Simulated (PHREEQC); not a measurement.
Part of a PHREEQC output (ion-association model, wateq4f.dat) (species under 1e-09 mol/kgw left out):

```
Initial solution 1.

-----------------------------Solution composition------------------------------

	Elements           Molality       Moles

	C(4)              7.900e-03   7.900e-03
	Cl                2.500e-01   2.500e-01
	K                 2.500e-01   2.500e-01
	Na                1.100e-02   1.100e-02

----------------------------Description of solution----------------------------

                                       pH  =   9.111      Charge balance
                                       pe  =   4.000
                        Activity of water  =   0.991
                 Ionic strength (mol/kgw)  =   2.616e-01
                       Mass of water (kg)  =   1.000e+00
                 Total alkalinity (eq/kg)  =   1.100e-02
                       Total CO2 (mol/kg)  =   7.900e-03
                       Temperature (°C)  =  88.00
                  Electrical balance (eq)  =   3.201e-15
 Percent error, 100*(Cat-|An|)/(Cat+|An|)  =   0.00
                               Iterations  =   8
                                  Total H  = 1.110186e+02
                                  Total O  = 5.553058e+01

----------------------------Distribution of species----------------------------

                                               Log       Log       Log    mole V
   Species          Molality    Activity  Molality  Activity     Gamma  cm³/mol

   OH-             6.721e-04   4.388e-04    -3.173    -3.358    -0.185     (0)
   H+              1.011e-09   7.737e-10    -8.995    -9.111    -0.116      0.00
   H2O             5.551e+01   9.912e-01     1.744    -0.004     0.000     18.64
C(4)          7.900e-03
   HCO3-           5.445e-03   3.823e-03    -2.264    -2.418    -0.154     (0)
   CO3-2           1.500e-03   3.644e-04    -2.824    -3.438    -0.615     (0)
   NaCO3-          9.346e-04   6.561e-04    -3.029    -3.183    -0.154     (0)
   NaHCO3          1.420e-05   1.508e-05    -4.848    -4.821     0.026     (0)
   CO2             6.576e-06   6.984e-06    -5.182    -5.156     0.026     (0)
Cl            2.500e-01
   Cl-             2.500e-01   1.647e-01    -0.602    -0.783    -0.181     (0)
K             2.500e-01
   K+              2.500e-01   1.647e-01    -0.602    -0.783    -0.181     (0)
Na            1.100e-02
   Na+             1.005e-02   7.017e-03    -1.998    -2.154    -0.156     (0)
   NaCO3-          9.346e-04   6.561e-04    -3.029    -3.183    -0.154     (0)
   NaHCO3          1.420e-05   1.508e-05    -4.848    -4.821     0.026     (0)

------------------------------Saturation indices-------------------------------

  Phase               SI** log IAP   log K(361 K,   1 atm)

  CO2(g)           -3.22     -5.16   -1.93  CO2
  H2(g)           -26.22    -29.60   -3.37  H2
  H2O(g)           -0.17     -0.00    0.16  H2O
  Halite           -4.64     -2.94    1.70  NaCl
  Nahcolite        -4.50     -4.57   -0.07  NaHCO3
  Natron           -8.49     -7.78    0.70  Na2CO3:10H2O
  O2(g)           -13.29    -16.41   -3.11  O2
  Thermonatrite    -7.52     -7.75   -0.23  Na2CO3:H2O
  Trona            -9.23    -12.33   -3.10  NaHCO3:Na2CO3:2H2O

**For a gas, SI = log10(fugacity). Fugacity = pressure * phi / 1 atm.
  For ideal gases, phi = 1.
```

Task: What share of the Na does its main species hold, and what mean charge does dissolved Na carry?

Result: Na+ holds 91 % of the Na; over all its species the charge per Na is 0.83.

Precipitation was switched off in this run. Species that the database lacks are ignored. Away from 25 °C the constants follow the database's enthalpies or fits; those with neither stay at their 25 °C values. Rows of some solids may be left out of the saturation table. The pe isn't typed and stays at its default of 4, so the indices of metals, sulfur and redox gases mean little. Solids whose constants lack an enthalpy keep their 25 °C log K in the table.
